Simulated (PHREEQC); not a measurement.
Consider water at 20 °C with 0.0046 mol/kgw CO2 and 0.011 mol/kgw H3AsO4. Closed to the air; pH follows from the charge balance.

Model: ion-association model, wateq4f.dat, run in PHREEQC.

No solid was allowed to form.

Task: What pH does the model give?

Result: pH 2.27.

Task: In which forms is As present?

Result: H2AsO4- 52 %, H3AsO4 48 % of the As.

Species that the database lacks are ignored.
